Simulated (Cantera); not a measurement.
An adiabatic, constant-pressure homogeneous reactor starts with CH₄ : O₂ : N₂ = 1 : 1.43 : 5.37 (molar parts), equivalence ratio 1.4, at 1348 K and 500000 Pa.

Cantera simulation using GRI-Mech 3.0 (53 species, 325 reactions); the numbers are that mechanism's predictions, not measurements.

x: mole fraction; the columns are a selection and need not sum to one.

```json
[
 {"t (s)": "1.00e-6", "T (K)": "1348", "x CH₄": "0.128", "x O₂": "0.183", "x HCO": "<1e-12", "x NO": "<1e-12", "x CH₂O": "4.66e-10", "x H₂O₂": "4.58e-10"},
 {"t (s)": "3.88e-6", "T (K)": "1348", "x CH₄": "0.128", "x O₂": "0.183", "x HCO": "<1e-12", "x NO": "<1e-12", "x CH₂O": "7.50e-9", "x H₂O₂": "5.99e-9"},
 {"t (s)": "1.51e-5", "T (K)": "1348", "x CH₄": "0.128", "x O₂": "0.183", "x HCO": "<1e-12", "x NO": "<1e-12", "x CH₂O": "1.35e-7", "x H₂O₂": "5.55e-8"},
 {"t (s)": "5.85e-5", "T (K)": "1348", "x CH₄": "0.128", "x O₂": "0.183", "x HCO": "1.27e-11", "x NO": "<1e-12", "x CH₂O": "___", "x H₂O₂": "___"},
 {"t (s)": "0.000227", "T (K)": "1348", "x CH₄": "0.128", "x O₂": "0.183", "x HCO": "4.41e-10", "x NO": "<1e-12", "x CH₂O": "___", "x H₂O₂": "___"},
 {"t (s)": "0.000881", "T (K)": "1354", "x CH₄": "0.127", "x O₂": "0.182", "x HCO": "6.35e-9", "x NO": "<1e-12", "x CH₂O": "0.000580", "x H₂O₂": "1.45e-6"},
 {"t (s)": "0.00342", "T (K)": "2739", "x CH₄": "2.65e-12", "x O₂": "0.000572", "x HCO": "2.93e-7", "x NO": "0.00147", "x CH₂O": "9.18e-9", "x H₂O₂": "1.05e-7"},
 {"t (s)": "0.0133", "T (K)": "2738", "x CH₄": "2.67e-12", "x O₂": "0.000568", "x HCO": "2.93e-7", "x NO": "0.00158", "x CH₂O": "9.19e-9", "x H₂O₂": "1.05e-7"},
 {"t (s)": "0.0515", "T (K)": "2738", "x CH₄": "2.67e-12", "x O₂": "0.000568", "x HCO": "2.93e-7", "x NO": "0.00158", "x CH₂O": "9.19e-9", "x H₂O₂": "1.05e-7"},
 {"t (s)": "0.200", "T (K)": "2738", "x CH₄": "2.67e-12", "x O₂": "0.000568", "x HCO": "2.93e-7", "x NO": "0.00158", "x CH₂O": "9.19e-9", "x H₂O₂": "1.05e-7"}
]
```

Question: What belongs in the gaps?

Answer: 
- 5.85e-5, x CH₂O: 3.48e-6
- 5.85e-5, x H₂O₂: 2.27e-7
- 0.000227, x CH₂O: 6.99e-5
- 0.000227, x H₂O₂: 3.39e-7
